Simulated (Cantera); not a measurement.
A freely propagating, adiabatic, planar premixed flame of C2H6 : O2 : N2 = 1 : 3.18 : 15.9 (molar parts), equivalence ratio 1.1, unburnt at 698 K and 10.0 bar; mixture-averaged transport, grid criteria slope 0.08 and curve 0.16, no radiation.

Model: GRI-Mech 3.0 (53 species, 325 reactions), integrated in Cantera. Burning velocities carry a grid error of a few per cent, more on coarse grids.

```csv
quantity,before,after
laminar burning velocity,67.8 cm/s,112 cm/s
thermal thickness,0.0571 mm,0.0395 mm
peak x(CH3),0.00122,0.00231
peak x(HCN),8.82e-6,1.16e-5
peak x(H2),0.0162,0.0223
```

Question: What was changed between the two runs?
A) N2 15.9 to 12 parts
B) inlet temperature 698 to 525 K
C) N2 15.9 to 20 parts
D) O2 3.18 to 2.4 parts

Answer: A, N2 15.9 to 12 parts
